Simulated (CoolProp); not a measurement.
The fluid at 293.15 K and 0.0214 MPa is throttled through a valve to 0.00525 MPa with no heat exchange. The same conditions are run with several fluids, on thermodynamics alone (safety and materials aside).

The numbers come from the reference Helmholtz-energy equation of state of each fluid (R1234ze(Z): Akasaka 2019; n-perfluorobutane: Gao 2022; cyclopropane: Polt 1992; R1234ze(E): Thol 2016; methane: Setzmann 1991) in CoolProp. The equations of Platzer and Polt are older, rougher fits.

Problem. Rank R1234ze(Z), n-perfluorobutane, cyclopropane, R1234ze(E), methane by temperature change (K), highest first.

Solution. methane (-0.1), n-perfluorobutane (-0.2), R1234ze(E) (-0.3), cyclopropane (-0.4), R1234ze(Z) (-0.7)

```csv
fluid,final density (kg/m³)
R1234ze(Z),0.247
n-perfluorobutane,0.514
cyclopropane,0.0908
R1234ze(E),0.246
methane,0.0346
```
